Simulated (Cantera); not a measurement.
A perfectly stirred reactor is fed with C₂H₆ : O₂ : N₂ = 1 : 6.36 : 23.9 (molar parts), at 10.0 bar; it is adiabatic with a 450 K inlet, and is followed from long to short residence time, starting on the burning branch (τ in s: 0.028, 0.013, 0.0057, 0.0025, 0.0011, 0.00051, 0.00023, 0.0001, 4.6e-05).

Model: GRI-Mech 3.0 (53 species, 325 reactions), integrated in Cantera.

Question: What does this change do: O2 6.36 to 9.4 parts?

Answer: 
```csv
quantity,before,after
"blow-out, bracketed by the residence times tried","burning at 0.230 ms, out at 0.100 ms","burning at 1.10 ms, out at 0.510 ms"
x(C₂H₆) at τ = 28.0 ms,1.96e-6,3.28e-6
x(O₂) at τ = 28.0 ms,0.0901,0.170
x(H₂O) at τ = 28.0 ms,0.0942,0.0860
x(CH₂CO) at τ = 28.0 ms,4.12e-6,7.41e-6
x(O) at τ = 28.0 ms,2.08e-5,1.33e-5
x(C₂H₆) at τ = 1.10 ms,2.17e-5,4.94e-5
x(O₂) at τ = 1.10 ms,0.0914,0.172
x(H₂O) at τ = 1.10 ms,0.0935,0.0851
x(CH₂CO) at τ = 1.10 ms,4.15e-5,9.53e-5
x(O) at τ = 1.10 ms,0.000126,6.70e-5
```

Question: What does this change do: inlet temperature 450 to 500 K?

Answer: 
```json
[
 {"quantity": "blow-out, bracketed by the residence times tried", "before": "burning at 0.230 ms, out at 0.100 ms", "after": "burning at 0.230 ms, out at 0.100 ms"},
 {"quantity": "x(C₂H₆) at τ = 28.0 ms", "before": "1.96e-6", "after": "1.60e-6"},
 {"quantity": "x(O₂) at τ = 28.0 ms", "before": "0.0901", "after": "0.0901"},
 {"quantity": "x(H₂O) at τ = 28.0 ms", "before": "0.0942", "after": "0.0942"},
 {"quantity": "x(CH₂CO) at τ = 28.0 ms", "before": "4.12e-6", "after": "3.26e-6"},
 {"quantity": "x(O) at τ = 28.0 ms", "before": "2.08e-5", "after": "2.43e-5"},
 {"quantity": "x(C₂H₆) at τ = 1.10 ms", "before": "2.17e-5", "after": "1.75e-5"},
 {"quantity": "x(O₂) at τ = 1.10 ms", "before": "0.0914", "after": "0.0911"},
 {"quantity": "x(H₂O) at τ = 1.10 ms", "before": "0.0935", "after": "0.0935"},
 {"quantity": "x(CH₂CO) at τ = 1.10 ms", "before": "4.15e-5", "after": "3.40e-5"},
 {"quantity": "x(O) at τ = 1.10 ms", "before": "0.000126", "after": "0.000146"}
]
```
